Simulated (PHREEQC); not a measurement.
Dissolve 0.0024 mol/kgw CaSO4, 0.012 mol/kgw Na2HPO4 and 0.023 mol/kgw KCl at 25 °C. Closed to the air; pH follows from the charge balance.

The numbers come from PHREEQC with the ion-association model, phreeqc.dat.

**Question.** Give the saturation index SI = log(IAP/K) of Halite (NaCl), Gypsum (CaSO4:2H2O), Sylvite (KCl), Hydroxyapatite (Ca5(PO4)3OH), before anything precipitates. Which could form?

**Answer.** Halite -5.02; Gypsum -1.85; Sylvite -4.38; Hydroxyapatite +12.33. Supersaturated: Hydroxyapatite. (pH 8.24.)
